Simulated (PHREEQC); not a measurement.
1 g of hydrous ferric oxide (600 m²/g; 0.2 weak and 0.005 strong sites per Fe, Dzombak-Morel constants, diffuse double layer) in 1 kg of water with 0.005 mol/kgw of an inert sodium salt and 1.3e-05 mol/kgw MgCl2, at 25 °C; the pH is set by adding NaOH or the inert anion's acid. Oxygen alone is held at its pressure in air (log pO2 = -0.68). CO2 from the air is kept out. No solid was allowed to form.

Base run: PHREEQC, ion-association model, wateq4f.dat. Each further column changes one thing. The table gives surface charge σ (C/m²).

```
pH      base  background salt from 0.005 to 0.0005 mol/kgw  oxide from 1 to 5 g/kgw  0.0074 mol/kgw CdCl2 added
----  ------  --------------------------------------------  -----------------------  --------------------------
4      0.188                                         0.113                    0.206                       0.256
4.75   0.112                                         0.055                    0.121                       0.170
5.5    0.060                                         0.025                    0.064                       0.102
5.88   0.043                                         0.017                    0.044                         [?]
6.62   0.020                                         0.007                    0.020                         [?]
7.38   0.007                                         0.003                    0.007                       0.052
8.12   0.000                                         0.000                    0.000                       0.052
8.5   -0.004                                        -0.001                   -0.004                       0.052
9.25  -0.013                                           [?]                   -0.013                       0.048
10    -0.030                                        -0.012                   -0.032                       0.038
```

Question: What belongs in the gaps?

Answer: 
- 5.88, 0.0074 mol/kgw CdCl2 added: 0.077
- 6.62, 0.0074 mol/kgw CdCl2 added: 0.054
- 9.25, background salt from 0.005 to 0.0005 mol/kgw: -0.005

 In at least one series the solution becomes supersaturated in solids that the run did not let form, among them Cd(OH)2, CdOHCl.
